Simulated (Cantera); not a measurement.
An adiabatic, constant-volume homogeneous reactor starts with 3.06 % CH3OH, 11.2 % O2, 85.7 % N2, equivalence ratio 0.41, at 1800 K and 1.80 bar.

Detailed kinetics in Cantera: GRI-Mech 3.0 (53 species, 325 reactions). GRI-Mech 3.0 was tuned for natural gas; its chemistry of methanol as a main component is partial and can be far from experiment.

One state of this run: T (K) = 2426; P (bar) = 2.47; x CH3OH = <1e-12; x O2 = 0.0639; x H = 0.000330; x H2O2 = 1.32e-7; x CH2O = 1.25e-12. x: mole fraction; the columns are a selection and need not sum to one.

Which value of t (s) does it belong to?
(A) 1.50e-5
(B) 0.00950
(C) 0.000378
(D) 7.54e-5

C, 0.000378
